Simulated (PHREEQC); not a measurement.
PHREEQC input (ion-association model, wateq4f.dat):

```
SOLUTION 1
  temp 25
  units mol/kgw
  pH 7 charge
  Cl 0.146053
  Cu(2) 0.073
  Na 5.3e-05
END
```

Output:

```
Initial solution 1.

-----------------------------Solution composition------------------------------

	Elements           Molality       Moles

	Cl                1.461e-01   1.461e-01
	Cu(2)             7.300e-02   7.300e-02
	Na                5.300e-05   5.300e-05

----------------------------Description of solution----------------------------

                                       pH  =   4.317      Charge balance
                                       pe  =   4.000
                        Activity of water  =   0.996
                 Ionic strength (mol/kgw)  =   2.026e-01
                       Mass of water (kg)  =   1.000e+00
                 Total alkalinity (eq/kg)  =  -5.432e-18
                       Temperature (°C)  =  25.00
                  Electrical balance (eq)  =   1.657e-15
 Percent error, 100*(Cat-|An|)/(Cat+|An|)  =   0.00
                               Iterations  =   9
                                  Total H  = 1.110126e+02
                                  Total O  = 5.550628e+01

----------------------------Distribution of species----------------------------

                                               Log       Log       Log    mole V
   Species          Molality    Activity  Molality  Activity     Gamma  cm³/mol

   H+              6.050e-05   4.823e-05    -4.218    -4.317    -0.099      0.00
   OH-             2.930e-10   2.068e-10    -9.533    -9.684    -0.151     (0)
   H2O             5.551e+01   9.964e-01     1.744    -0.002     0.000     18.07
Cl            1.461e-01
   Cl-             1.377e-01   9.789e-02    -0.861    -1.009    -0.148     (0)
   CuCl+           7.772e-03   5.576e-03    -2.109    -2.254    -0.144     (0)
   CuCl2           2.798e-04   2.931e-04    -3.553    -3.533     0.020     (0)
   CuCl3-          1.419e-07   1.018e-07    -6.848    -6.992    -0.144     (0)
   CuCl4-2         1.685e-10   4.995e-11    -9.773   -10.301    -0.528     (0)
Cu(2)         7.300e-02
   Cu+2            6.489e-02   2.116e-02    -1.188    -1.674    -0.487     (0)
   CuCl+           7.772e-03   5.576e-03    -2.109    -2.254    -0.144     (0)
   CuCl2           2.798e-04   2.931e-04    -3.553    -3.533     0.020     (0)
   Cu2(OH)2+2      2.702e-05   8.365e-06    -4.568    -5.078    -0.509     (0)
   CuOH+           6.095e-06   4.372e-06    -5.215    -5.359    -0.144     (0)
   Cu(OH)2         1.801e-07   1.887e-07    -6.744    -6.724     0.020     (0)
   CuCl3-          1.419e-07   1.018e-07    -6.848    -6.992    -0.144     (0)
   CuCl4-2         1.685e-10   4.995e-11    -9.773   -10.301    -0.528     (0)
   Cu(OH)3-        3.150e-16   2.350e-16   -15.502   -15.629    -0.127     (0)
   Cu(OH)4-2       3.130e-24   9.688e-25   -23.505   -24.014    -0.509     (0)
H(0)          3.143e-20
   H2              1.571e-20   1.646e-20   -19.804   -19.783     0.020     (0)
Na            5.300e-05
   Na+             5.300e-05   3.937e-05    -4.276    -4.405    -0.129     (0)
O(0)          0.000e+00
   O2              0.000e+00   0.000e+00   -52.836   -52.816     0.020     (0)

------------------------------Saturation indices-------------------------------

  Phase               SI** log IAP   log K(298 K,   1 atm)

  Atacamite         1.25      8.59    7.34  Cu2(OH)3Cl
  Cu(OH)2          -1.68      6.96    8.64  Cu(OH)2
  H2(g)           -16.63    -19.78   -3.15  H2
  H2O(g)           -1.51     -0.00    1.51  H2O
  Halite           -7.00     -5.41    1.58  NaCl
  Melanothallite   -7.42     -3.69    3.73  CuCl2
  O2(g)           -49.92    -52.82   -2.89  O2
  Tenorite         -0.66      6.96    7.62  CuO

**For a gas, SI = log10(fugacity). Fugacity = pressure * phi / 1 atm.
  For ideal gases, phi = 1.
```

Precipitation was switched off in this run. The solution is supersaturated, for example in Atacamite, so a real one may precipitate; this is no full list. Species that the database lacks are ignored. Rows of some solids may be left out of the saturation table. The pe isn't typed and stays at its default of 4, so the indices of metals, sulfur and redox gases mean little.
